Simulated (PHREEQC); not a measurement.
PHREEQC input (ion-association model, wateq4f.dat):

```
SOLUTION 1
  temp 25
  units mol/kgw
  pH 7 charge
  S(6) 0.0796
  Cl 5.7e-05
  Li 5.7e-05
  Ni 0.0036
END
```

Output (species under 1e-12 mol/kgw left out):

```
Initial solution 1.

-----------------------------Solution composition------------------------------

	Elements           Molality       Moles

	Cl                5.700e-05   5.700e-05
	Li                5.700e-05   5.700e-05
	Ni                3.600e-03   3.600e-03
	S(6)              7.960e-02   7.960e-02

----------------------------Description of solution----------------------------

                                       pH  =   1.125      Charge balance
                                       pe  =   4.000
                        Activity of water  =   0.997
                 Ionic strength (mol/kgw)  =   1.171e-01
                       Mass of water (kg)  =   1.000e+00
                 Total alkalinity (eq/kg)  =  -1.520e-01
                       Temperature (°C)  =  25.00
                  Electrical balance (eq)  =  -1.322e-10
 Percent error, 100*(Cat-|An|)/(Cat+|An|)  =  -0.00
                               Iterations  =   8
                                  Total H  = 1.111644e+02
                                  Total O  = 5.582462e+01

----------------------------Distribution of species----------------------------

                                               Log       Log       Log    mole V
   Species          Molality    Activity  Molality  Activity     Gamma  cm³/mol

   H+              9.148e-02   7.492e-02    -1.039    -1.125    -0.087      0.00
   H2O             5.551e+01   9.970e-01     1.744    -0.001     0.000     18.07
Cl            5.700e-05
   Cl-             5.688e-05   4.280e-05    -4.245    -4.369    -0.123     (0)
   NiCl+           1.247e-07   9.634e-08    -6.904    -7.016    -0.112     (0)
   NiCl2           1.457e-11   1.497e-11   -10.836   -10.825     0.012     (0)
Li            5.700e-05
   Li+             5.543e-05   4.361e-05    -4.256    -4.360    -0.104     (0)
   LiSO4-          1.566e-06   1.211e-06    -5.805    -5.917    -0.112     (0)
Ni            3.600e-03
   Ni+2            2.517e-03   8.961e-04    -2.599    -3.048    -0.448     (0)
   NiSO4           1.082e-03   1.112e-03    -2.966    -2.954     0.012     (0)
   Ni(SO4)2-2      1.067e-06   3.798e-07    -5.972    -6.420    -0.448     (0)
   NiCl+           1.247e-07   9.634e-08    -6.904    -7.016    -0.112     (0)
   NiCl2           1.457e-11   1.497e-11   -10.836   -10.825     0.012     (0)
   NiOH+           2.131e-12   1.646e-12   -11.671   -11.783    -0.112     (0)
S(6)          7.960e-02
   HSO4-           6.052e-02   4.634e-02    -1.218    -1.334    -0.116     (0)
   SO4-2           1.800e-02   6.362e-03    -1.745    -2.196    -0.452     (0)
   NiSO4           1.082e-03   1.112e-03    -2.966    -2.954     0.012     (0)
   LiSO4-          1.566e-06   1.211e-06    -5.805    -5.917    -0.112     (0)
   Ni(SO4)2-2      1.067e-06   3.798e-07    -5.972    -6.420    -0.448     (0)

------------------------------Saturation indices-------------------------------

  Phase               SI** log IAP   log K(298 K,   1 atm)

  Bunsenite       -13.25     -0.80   12.45  NiO
  H2(g)           -10.25    -13.40   -3.15  H2
  H2O(g)           -1.51     -0.00    1.51  H2O
  Morenosite       -2.89     -5.25   -2.36  NiSO4:7H2O
  Ni(OH)2         -11.60     -0.80   10.80  Ni(OH)2
  Ni4(OH)6SO4     -39.64     -7.64   32.00  Ni4(OH)6SO4
  O2(g)           -62.69    -65.58   -2.89  O2
  Retgersite       -3.21     -5.25   -2.04  NiSO4:6H2O

**For a gas, SI = log10(fugacity). Fugacity = pressure * phi / 1 atm.
  For ideal gases, phi = 1.
```

No solid was allowed to form. Complexes and solids missing from the database can't appear. Rows of some solids may be left out of the saturation table. The pe isn't typed and stays at its default of 4, so the indices of metals, sulfur and redox gases mean little.
